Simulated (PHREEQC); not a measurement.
Part of a PHREEQC output (ion-association model, phreeqc.dat) (species under 1e-09 mol/kgw left out):

```
Initial solution 1.

-----------------------------Solution composition------------------------------

	Elements           Molality       Moles

	Cl                3.930e-03   3.930e-03
	Fe(3)             3.100e-04   3.100e-04
	Mg                1.500e-03   1.500e-03
	N(5)              7.600e-03   7.600e-03

----------------------------Description of solution----------------------------

                                       pH  =   2.160      Charge balance
                                       pe  =   4.000
    Specific Conductance (µS/cm,   5°C)  = 1982
                        Density (g/cm³)  =   1.00040
                               Volume (L)  =   1.00028
                        Activity of water  =   1.000
                 Ionic strength (mol/kgw)  =   1.384e-02
                       Mass of water (kg)  =   1.000e+00
                 Total alkalinity (eq/kg)  =  -8.220e-03
                       Temperature (°C)  =   5.00
                  Electrical balance (eq)  =   4.317e-12
 Percent error, 100*(Cat-|An|)/(Cat+|An|)  =   0.00
                               Iterations  =  11
                                  Total H  = 1.110201e+02
                                  Total O  = 5.552906e+01

----------------------------Distribution of species----------------------------

                                               Log       Log       Log    mole V
   Species          Molality    Activity  Molality  Activity     Gamma  cm³/mol

   H+              7.645e-03   6.921e-03    -2.117    -2.160    -0.043      0.00
   H2O             5.551e+01   9.996e-01     1.744    -0.000     0.000     18.02
Cl            3.930e-03
   Cl-             3.921e-03   3.488e-03    -2.407    -2.457    -0.051     17.03
   FeCl+2          8.758e-06   5.587e-06    -5.058    -5.253    -0.195     (0)
   FeCl2+          1.922e-07   1.717e-07    -6.716    -6.765    -0.049     (0)
Fe(3)         3.100e-04
   Fe+3            2.565e-04   1.047e-04    -3.591    -3.980    -0.389     (0)
   FeOH+2          4.331e-05   2.763e-05    -4.363    -4.559    -0.195     (0)
   FeCl+2          8.758e-06   5.587e-06    -5.058    -5.253    -0.195     (0)
   Fe(OH)2+        6.548e-07   5.860e-07    -6.184    -6.232    -0.048     (0)
   Fe2(OH)2+4      3.141e-07   4.982e-08    -6.503    -7.303    -0.800     (0)
   FeCl2+          1.922e-07   1.717e-07    -6.716    -6.765    -0.049     (0)
Mg            1.500e-03
   Mg+2            1.500e-03   9.699e-04    -2.824    -3.013    -0.189    -20.81
N(5)          7.600e-03
   NO3-            7.600e-03   6.740e-03    -2.119    -2.171    -0.052     26.85

------------------------------Saturation indices-------------------------------

  Phase               SI** log IAP   log K(278 K,   1 atm)

  Fe(OH)3(a)       -2.39      2.50    4.89  Fe(OH)3
  Goethite          2.74      2.50   -0.24  FeOOH
  H2(g)           -12.34    -15.38   -3.03  H2
  H2O(g)           -2.06     -0.00    2.06  H2O
  Hematite          7.38      5.00   -2.38  Fe2O3
  O2(g)           -65.83    -68.54   -2.71  O2

**For a gas, SI = log10(fugacity). Fugacity = pressure * phi / 1 atm.
  For ideal gases, phi = 1.
```

**Question.** What share of the Fe does its main species hold, and what mean charge does dissolved Fe carry?

**Answer.** Fe+3 holds 83 % of the Fe; over all its species the charge per Fe is 2.82.

No solid was allowed to form. Examples of supersaturated solids here: Hematite (slow to form), Goethite (slow to form). Others may be too. Species that the database lacks are ignored. Constants without temperature data keep their 25 °C values here. Rows of some solids may be left out of the saturation table. The pe isn't typed and stays at its default of 4, so the indices of metals, sulfur and redox gases mean little. The printed conductance leaves out ions that have no diffusion coefficient in the database. Solids whose constants lack an enthalpy keep their 25 °C log K in the table.
